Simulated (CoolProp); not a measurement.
Model: reference Helmholtz-energy equation of state, Akasaka 2012, in CoolProp.

Problem. Give the vapour pressure (MPa), liquid density (kg/m³), enthalpy of vaporisation (kJ/kg) of saturated CF3OCH3 (HFE-143m) at 291.3, 296.6 K.

Solution. 
```
T (K)  p (MPa)  liquid density (kg/m³)  enthalpy of vaporisation (kJ/kg)
-----  -------  ----------------------  --------------------------------
291.3    0.468                    1110                               184
296.6    0.549                    1100                               179
```
